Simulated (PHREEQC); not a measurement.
## Cooling-tower water (model solution)

Synthetic water in mg/L, 25 °C, pH 7.99, pe 11.4:

```csv
constituent,mg/L
Na,157
K,2.61
Ca,275
Mg,1.06
Cl,564
S(6) as SO4,188
Alkalinity as HCO3,40.9
Cu(2),0.994
```

Valence states are taken as typed.

Model: ion-association model, wateq4f.dat, run in PHREEQC.

Question: Give the saturation index SI = log(IAP/K) of Tenorite (CuO), Malachite (Cu2(OH)2CO3), Gypsum (CaSO4:2H2O), Epsomite (MgSO4:7H2O), Nahcolite (NaHCO3), Magnesite (MgCO3), Antlerite (Cu3(OH)4SO4), before anything precipitates. Which could form?

Answer: Tenorite +1.22; Malachite +1.24; Gypsum -1.00; Epsomite -5.64; Nahcolite -4.99; Magnesite -2.27; Antlerite -0.85. Supersaturated: Tenorite, Malachite. (pH 7.99.)

The database's constant for dissolved Cu(OH)2 is higher than later reviews accept.
